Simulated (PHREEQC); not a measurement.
PHREEQC input (ion-association model, wateq4f.dat):

```
SOLUTION 1
  temp 25
  units mol/kgw
  pH 7 charge
  F 0.13
  N(-3) 0.0088
END
```

Output:

```
Initial solution 1.

-----------------------------Solution composition------------------------------

	Elements           Molality       Moles

	F                 1.300e-01   1.300e-01
	N(-3)             8.800e-03   8.800e-03

----------------------------Description of solution----------------------------

                                       pH  =   2.274      Charge balance
                                       pe  =   4.000
                        Activity of water  =   0.998
                 Ionic strength (mol/kgw)  =   1.471e-02
                       Mass of water (kg)  =   1.000e+00
                 Total alkalinity (eq/kg)  =  -1.212e-01
                       Temperature (°C)  =  25.00
                  Electrical balance (eq)  =   4.720e-11
 Percent error, 100*(Cat-|An|)/(Cat+|An|)  =   0.00
                               Iterations  =   8
                                  Total H  = 1.111688e+02
                                  Total O  = 5.550622e+01

----------------------------Distribution of species----------------------------

                                               Log       Log       Log    mole V
   Species          Molality    Activity  Molality  Activity     Gamma  cm³/mol

   H+              5.908e-03   5.320e-03    -2.229    -2.274    -0.046      0.00
   OH-             2.128e-12   1.878e-12   -11.672   -11.726    -0.054     (0)
   H2O             5.551e+01   9.979e-01     1.744    -0.001     0.000     18.07
F             1.300e-01
   HF              7.912e-02   7.939e-02    -1.102    -1.100     0.001     (0)
   H2F2            1.637e-02   1.642e-02    -1.786    -1.785     0.001     (0)
   F-              1.127e-02   9.949e-03    -1.948    -2.002    -0.054     (0)
   HF2-            3.434e-03   3.031e-03    -2.464    -2.518    -0.054     (0)
H(0)          3.994e-16
   H2              1.997e-16   2.004e-16   -15.700   -15.698     0.001     (0)
N(-3)         8.800e-03
   NH4+            8.800e-03   7.791e-03    -2.056    -2.108    -0.053     (0)
   NH3             8.345e-10   8.345e-10    -9.079    -9.079     0.000     (0)
O(0)          0.000e+00
   O2              0.000e+00   0.000e+00   -60.987   -60.986     0.001     (0)

------------------------------Saturation indices-------------------------------

  Phase               SI** log IAP   log K(298 K,   1 atm)

  H2(g)           -12.55    -15.70   -3.15  H2
  H2O(g)           -1.51     -0.00    1.51  H2O
  NH3(g)          -10.85     -9.08    1.77  NH3
  O2(g)           -58.09    -60.99   -2.89  O2

**For a gas, SI = log10(fugacity). Fugacity = pressure * phi / 1 atm.
  For ideal gases, phi = 1.
```

Precipitation was switched off in this run. wateq4f.dat counts part of the HF as a dimer, H2F2, which phreeqc.dat doesn't know; its constant is uncertain. Rows of some solids may be left out of the saturation table. The pe isn't typed and stays at its default of 4, so the indices of metals, sulfur and redox gases mean little.
